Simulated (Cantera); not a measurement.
Predominance diagram of Fe at 1025 K against the partial pressures of O2 and H2O (log10, bar). Cantera with NASA thermochemical tables; ideal gases at 1 bar, condensed phases pure. Candidates: Fe(α), FeO(s), Fe(OH)2(s), Fe(OH)3(s), Fe2O3(s), Fe3O4(s). Only these pure phases compete in this equilibrium. FeO: taken at fixed stoichiometry.

**Question.** Which phase is stable at these pairs, and which metal-bearing vapour leads over it? (-22.9, -5.6); (-28, -11.2); (-16.5, -7); (-3.8, -2.8); (-28, -7); (-16.5, -8.4); (-3.8, -8.4)

**Answer.** 
```
log p(O2)  log p(H2O)     phase  chief vapour  log p (bar)
---------  ----------  --------  ------------  -----------
-22.9            -5.6     Fe(α)            Fe        -13.3
-28             -11.2     Fe(α)            Fe        -13.3
-16.5              -7  Fe3O4(s)       Fe(OH)2        -14.8
-3.8             -2.8  Fe2O3(s)       Fe(OH)2        -13.3
-28                -7     Fe(α)            Fe        -13.3
-16.5            -8.4  Fe3O4(s)            Fe        -15.6
-3.8             -8.4  Fe2O3(s)       Fe(OH)2        -18.9
```
